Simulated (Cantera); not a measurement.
Cantera with NASA thermochemical tables; ideal gases at 1 bar, condensed phases pure. Values are per mole of reaction as written; species without (g) are pure solids or liquids, kept so even where they would boil at 1 bar.

3 Cl(g) + BN = BCl3(g) + N(g)

| T (K) | ΔH° (kJ) | ΔS° (J/K) | ΔG° (kJ) | log10 K |
|---|---|---|---|---|
| 1300 | -51.7 | -77.8 | 49.3 | -1.98 |
| 1325 | -52.0 | -78.0 | 51.3 | -2.02 |
| 1350 | -52.3 | -78.2 | 53.2 | -2.06 |
| 1375 | -52.6 | -78.4 | 55.2 | -2.10 |
| 1400 | (withheld) | (withheld) | (withheld) | (withheld) |
| 1425 | -53.1 | -78.8 | 59.1 | -2.17 |
| 1450 | -53.4 | -79.0 | 61.1 | -2.20 |
| 1475 | (withheld) | (withheld) | (withheld) | (withheld) |

### Question
What belongs in the gaps?

### Answer

- 1400, ΔH° (kJ): -52.8
- 1400, ΔS° (J/K): -78.6
- 1400, ΔG° (kJ): 57.1
- 1400, log10 K: -2.13
- 1475, ΔH° (kJ): -53.7
- 1475, ΔS° (J/K): -79.1
- 1475, ΔG° (kJ): 63.1
- 1475, log10 K: -2.23
